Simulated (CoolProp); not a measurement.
The fluid at 332.32 K and 0.0613 MPa is throttled through a valve to 0.0355 MPa with no heat exchange. The same conditions are run with several fluids, on thermodynamics alone (safety and materials aside).

The numbers come from the reference Helmholtz-energy equation of state of each fluid (acetone: Lemmon 2006; nitrous oxide: Lemmon 2006; propane: Lemmon 2009; ammonia: Gao 2020; c-C4F8 (RC318): Platzer 1990) in CoolProp. The equations of Platzer and Polt are older, rougher fits.

```
fluid           temperature change (K)  final density (kg/m³)
--------------  ----------------------  ---------------------
acetone                           -2.0                  0.764
nitrous oxide                     -0.2                  0.567
propane                           -0.3                  0.569
ammonia                           -0.5                  0.220
c-C4F8 (RC318)                    -0.3                   2.59
```
